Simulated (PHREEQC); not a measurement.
PHREEQC input (ion-association model, phreeqc.dat):

```
SOLUTION 1
  temp 25
  units mmol/kgw
  pH 7 charge
  P 1.1
  Na 1.1
END
```

Output (species under 1e-10 mol/kgw left out):

```
Initial solution 1.

-----------------------------Solution composition------------------------------

	Elements           Molality       Moles

	Na                1.100e-03   1.100e-03
	P                 1.100e-03   1.100e-03

----------------------------Description of solution----------------------------

                                       pH  =   5.098      Charge balance
                                       pe  =   4.000
    Specific Conductance (µS/cm,  25°C)  = 91
                        Density (g/cm³)  =   0.99714
                               Volume (L)  =   1.00300
                        Activity of water  =   1.000
                 Ionic strength (mol/kgw)  =   1.118e-03
                       Mass of water (kg)  =   1.000e+00
                 Total alkalinity (eq/kg)  =   1.395e-16
                       Temperature (°C)  =  25.00
                  Electrical balance (eq)  =   9.011e-12
 Percent error, 100*(Cat-|An|)/(Cat+|An|)  =   0.00
                               Iterations  =   8
                                  Total H  = 1.110146e+02
                                  Total O  = 5.551062e+01

----------------------------Distribution of species----------------------------

                                               Log       Log       Log    mole V
   Species          Molality    Activity  Molality  Activity     Gamma  cm³/mol

   H+              8.267e-06   7.977e-06    -5.083    -5.098    -0.016      0.00
   OH-             1.318e-09   1.269e-09    -8.880    -8.897    -0.016     -4.11
   H2O             5.551e+01   1.000e+00     1.744    -0.000     0.000     18.07
Na            1.100e-03
   Na+             1.100e-03   1.060e-03    -2.959    -2.975    -0.016     -1.47
   NaHPO4-         1.752e-08   1.688e-08    -7.757    -7.773    -0.016     33.50
P             1.100e-03
   H2PO4-          1.089e-03   1.050e-03    -2.963    -2.979    -0.016     33.21
   HPO4-2          9.481e-06   8.169e-06    -5.023    -5.088    -0.065      6.72
   H3PO4           1.232e-06   1.233e-06    -5.909    -5.909     0.000     47.41
   NaHPO4-         1.752e-08   1.688e-08    -7.757    -7.773    -0.016     33.50

------------------------------Saturation indices-------------------------------

  Phase               SI** log IAP   log K(298 K,   1 atm)

  H2(g)           -18.25    -21.35   -3.10  H2
  H2O(g)           -1.50     -0.00    1.50  H2O
  O2(g)           -46.80    -49.69   -2.89  O2

**For a gas, SI = log10(fugacity). Fugacity = pressure * phi / 1 atm.
  For ideal gases, phi = 1.
```

No solid was allowed to form. Species that the database lacks are ignored. Rows of some solids may be left out of the saturation table. The pe isn't typed and stays at its default of 4, so the indices of metals, sulfur and redox gases mean little.
